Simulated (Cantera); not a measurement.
What does this Cantera script print?

```python
import numpy as np
import cantera as ct

gas_names = [...]  # 93 gases of nasa_gas.yaml made of C, H, N, Ti
cond_names = """
    C(gr) C6H6(L) C7H8(L) C8H18(L),n-octa Ti(a) Ti(b) Ti(L) TiC(s) TiC(L) TiN(s) TiN(L)
""".split()


# ... load() reads the species with a 1 bar reference pressure and builds the phases ...
atoms = {
    'Ti(NMe2)4': {'Ti': 1, 'C': 8, 'H': 24, 'N': 4},
    'NH3': {'N': 1, 'H': 3},
    'H2': {'H': 2},
}
top_T = {'C(gr)': 4500}  # K; cautious upper limits of use, not melting points


# ... equilibrate(T, P, feed) seeds the gas with the atoms and calls Mixture.equilibrate('TP', solver="vcs", rtol=1e-11, max_steps=5000) ...
results = []
feed = {'Ti(NMe2)4': 1, 'NH3': 2.2, 'H2': 2}  # mol
for P in [10, 28, 77, 220, 600, 1700, 4600, 13000, 36000, 100000]:
    for T in [1473, 1523, 1573, 1623, 1673, 1723, 1773, 1823, 1873, 1923, 1973, 2023, 2073]:
        mix = equilibrate(T, P, feed)
        results.append((T, P, feed, dict(zip(mix.species_names, mix.species_moles))))

for T, P, feed, n in results:
    print(f"{T:7g} {P:10.4g}  " + (" + ".join(c for c in cond_names if n.get(c, 0) > 1e-12) or "gas only"))
```

It prints:

```
   1473         10  C(gr) + TiC(s)
   1523         10  C(gr) + TiC(s)
   1573         10  C(gr) + TiC(s)
   1623         10  C(gr) + TiC(s)
   1673         10  C(gr) + TiC(s)
   1723         10  C(gr) + TiC(s)
   1773         10  C(gr) + TiC(s)
   1823         10  C(gr) + TiC(s)
   1873         10  C(gr) + TiC(s)
   1923         10  C(gr) + TiC(s)
   1973         10  C(gr) + TiC(s)
   2023         10  C(gr) + TiC(s)
   2073         10  C(gr) + TiC(s)
   1473         28  C(gr) + TiC(s)
   1523         28  C(gr) + TiC(s)
   1573         28  C(gr) + TiC(s)
   1623         28  C(gr) + TiC(s)
   1673         28  C(gr) + TiC(s)
   1723         28  C(gr) + TiC(s)
   1773         28  C(gr) + TiC(s)
   1823         28  C(gr) + TiC(s)
   1873         28  C(gr) + TiC(s)
   1923         28  C(gr) + TiC(s)
   1973         28  C(gr) + TiC(s)
   2023         28  C(gr) + TiC(s)
   2073         28  C(gr) + TiC(s)
   1473         77  C(gr) + TiC(s)
   1523         77  C(gr) + TiC(s)
   1573         77  C(gr) + TiC(s)
   1623         77  C(gr) + TiC(s)
   1673         77  C(gr) + TiC(s)
   1723         77  C(gr) + TiC(s)
   1773         77  C(gr) + TiC(s)
   1823         77  C(gr) + TiC(s)
   1873         77  C(gr) + TiC(s)
   1923         77  C(gr) + TiC(s)
   1973         77  C(gr) + TiC(s)
   2023         77  C(gr) + TiC(s)
   2073         77  C(gr) + TiC(s)
   1473        220  C(gr) + TiC(s)
   1523        220  C(gr) + TiC(s)
   1573        220  C(gr) + TiC(s)
   1623        220  C(gr) + TiC(s)
   1673        220  C(gr) + TiC(s)
   1723        220  C(gr) + TiC(s)
   1773        220  C(gr) + TiC(s)
   1823        220  C(gr) + TiC(s)
   1873        220  C(gr) + TiC(s)
   1923        220  C(gr) + TiC(s)
   1973        220  C(gr) + TiC(s)
   2023        220  C(gr) + TiC(s)
   2073        220  C(gr) + TiC(s)
   1473        600  C(gr) + TiC(s)
   1523        600  C(gr) + TiC(s)
   1573        600  C(gr) + TiC(s)
   1623        600  C(gr) + TiC(s)
   1673        600  C(gr) + TiC(s)
   1723        600  C(gr) + TiC(s)
   1773        600  C(gr) + TiC(s)
   1823        600  C(gr) + TiC(s)
   1873        600  C(gr) + TiC(s)
   1923        600  C(gr) + TiC(s)
   1973        600  C(gr) + TiC(s)
   2023        600  C(gr) + TiC(s)
   2073        600  C(gr) + TiC(s)
   1473       1700  C(gr) + TiC(s)
   1523       1700  C(gr) + TiC(s)
   1573       1700  C(gr) + TiC(s)
   1623       1700  C(gr) + TiC(s)
   1673       1700  C(gr) + TiC(s)
   1723       1700  C(gr) + TiC(s)
   1773       1700  C(gr) + TiC(s)
   1823       1700  C(gr) + TiC(s)
   1873       1700  C(gr) + TiC(s)
   1923       1700  C(gr) + TiC(s)
   1973       1700  C(gr) + TiC(s)
   2023       1700  C(gr) + TiC(s)
   2073       1700  C(gr) + TiC(s)
   1473       4600  C(gr) + TiN(s)
   1523       4600  C(gr) + TiC(s)
   1573       4600  C(gr) + TiC(s)
   1623       4600  C(gr) + TiC(s)
   1673       4600  C(gr) + TiC(s)
   1723       4600  C(gr) + TiC(s)
   1773       4600  C(gr) + TiC(s)
   1823       4600  C(gr) + TiC(s)
   1873       4600  C(gr) + TiC(s)
   1923       4600  C(gr) + TiC(s)
   1973       4600  C(gr) + TiC(s)
   2023       4600  C(gr) + TiC(s)
   2073       4600  C(gr) + TiC(s)
   1473    1.3e+04  C(gr) + TiN(s)
   1523    1.3e+04  C(gr) + TiN(s)
   1573    1.3e+04  C(gr) + TiC(s)
   1623    1.3e+04  C(gr) + TiC(s)
   1673    1.3e+04  C(gr) + TiC(s)
   1723    1.3e+04  C(gr) + TiC(s)
   1773    1.3e+04  C(gr) + TiC(s)
   1823    1.3e+04  C(gr) + TiC(s)
   1873    1.3e+04  C(gr) + TiC(s)
   1923    1.3e+04  C(gr) + TiC(s)
   1973    1.3e+04  C(gr) + TiC(s)
   2023    1.3e+04  C(gr) + TiC(s)
   2073    1.3e+04  C(gr) + TiC(s)
   1473    3.6e+04  C(gr) + TiN(s)
   1523    3.6e+04  C(gr) + TiN(s)
   1573    3.6e+04  C(gr) + TiN(s)
   1623    3.6e+04  C(gr) + TiC(s) + TiN(s)
   1673    3.6e+04  C(gr) + TiC(s)
   1723    3.6e+04  C(gr) + TiC(s)
   1773    3.6e+04  C(gr) + TiC(s)
   1823    3.6e+04  C(gr) + TiC(s)
   1873    3.6e+04  C(gr) + TiC(s)
   1923    3.6e+04  C(gr) + TiC(s)
   1973    3.6e+04  C(gr) + TiC(s)
   2023    3.6e+04  C(gr) + TiC(s)
   2073    3.6e+04  C(gr) + TiC(s)
   1473      1e+05  C(gr) + TiN(s)
   1523      1e+05  C(gr) + TiN(s)
   1573      1e+05  C(gr) + TiN(s)
   1623      1e+05  C(gr) + TiN(s)
   1673      1e+05  C(gr) + TiN(s)
   1723      1e+05  C(gr) + TiC(s)
   1773      1e+05  C(gr) + TiC(s)
   1823      1e+05  C(gr) + TiC(s)
   1873      1e+05  C(gr) + TiC(s)
   1923      1e+05  C(gr) + TiC(s)
   1973      1e+05  C(gr) + TiC(s)
   2023      1e+05  C(gr) + TiC(s)
   2073      1e+05  C(gr) + TiC(s)
```

Cantera equilibrium calculation (NASA polynomials, part measured and part estimated; ideal gas, pure solids and liquids). The feed counts by its element totals alone. Mutual solubility and eutectic melting of coexisting phases are not modelled. TiN, TiC: taken at fixed stoichiometry. Condensed phases not in the tables: solid solutions among these carbides, nitrides and lower oxides.
